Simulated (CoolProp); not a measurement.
A single-stage vapour-compression cycle with the fluid: evaporating at 316.15 K (dew point), condensing at 368.15 K (bubble point), superheat 5 K, subcooling 5 K, compressor efficiency 0.7, no pressure losses. The same conditions are run with several fluids, on thermodynamics alone (safety and materials aside).

Model: reference Helmholtz-energy equation of state of each fluid (R113: Marx 1992; R1234ze(Z): Akasaka 2019; R1336mzz(E): Akasaka 2023; isobutene: Lemmon 2005; ethanol: Schroeder 2014), in CoolProp.

Task: Rank R113, R1234ze(Z), R1336mzz(E), isobutene, ethanol by cooling COP, highest first.

Result: ethanol (3.80), R113 (3.49), R1234ze(Z) (3.32), isobutene (3.18), R1336mzz(E) (2.90)

```json
[
 {"fluid": "R113", "pressure ratio": "4.46", "discharge temperature (K)": "369.8", "refrigerating effect (kJ/kg)": "104", "volumetric capacity (kJ/m³)": "656"},
 {"fluid": "R1234ze(Z)", "pressure ratio": "3.81", "discharge temperature (K)": "380.1", "refrigerating effect (kJ/kg)": "133", "volumetric capacity (kJ/m³)": "2000"},
 {"fluid": "R1336mzz(E)", "pressure ratio": "3.85", "discharge temperature (K)": "369.4", "refrigerating effect (kJ/kg)": "75.9", "volumetric capacity (kJ/m³)": "1830"},
 {"fluid": "isobutene", "pressure ratio": "3.27", "discharge temperature (K)": "376.4", "refrigerating effect (kJ/kg)": "222", "volumetric capacity (kJ/m³)": "2690"},
 {"fluid": "ethanol", "pressure ratio": "9.04", "discharge temperature (K)": "443.7", "refrigerating effect (kJ/kg)": "775", "volumetric capacity (kJ/m³)": "282"}
]
```
